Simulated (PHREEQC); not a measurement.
Consider water at 25 °C with 0.0064 mol CuSO4, 9e-05 mol HNO3, 0.097 mol FeCl3 and 0.0044 mol Na2CO3 per kg of water. Closed to the air; pH follows from the charge balance.

Computed with PHREEQC (ion-association model, wateq4f.dat).

Task: Give the saturation index SI = log(IAP/K) of Goethite (FeOOH), Chalcanthite (CuSO4:5H2O), Halite (NaCl), Jarosite-Na (NaFe3(SO4)2(OH)6), Hematite (Fe2O3), Fe(OH)3(a) (Fe(OH)3), before anything precipitates. Which could form?

Result: Goethite +4.27; Chalcanthite -4.02; Halite -4.60; Jarosite-Na -0.69; Hematite +10.55; Fe(OH)3(a) -1.63. Supersaturated: Goethite, Hematite. (pH 1.99.)
